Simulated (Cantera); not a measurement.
Cantera with NASA thermochemical tables; ideal gases at 1 bar, condensed phases pure. Values are per mole of reaction as written; species without (g) are pure solids or liquids, kept so even where they would boil at 1 bar.

Question: Between 723 and 2073 K, where is each reaction favourable under standard conditions?
- H₂O₂(g) + 4 Li ⇌ 2 H(g) + 2 Li₂O
- N₂O(g) + 6 LiOH ⇌ 2 NH₃(g) + 7 O(g) + 6 Li

Answer: 
- H₂O₂(g) + 4 Li ⇌ 2 H(g) + 2 Li₂O: ΔG° is -587 kJ at 723 K and -551 kJ at 2073 K; it stays negative (K > 1). ΔH° is -456 kJ and ΔS° 46 J/K at 2073 K.
- N₂O(g) + 6 LiOH ⇌ 2 NH₃(g) + 7 O(g) + 6 Li: ΔG° is 3595 kJ at 723 K and 2262 kJ at 2073 K; it stays positive (K < 1). ΔH° is 4190 kJ and ΔS° 930 J/K at 2073 K.
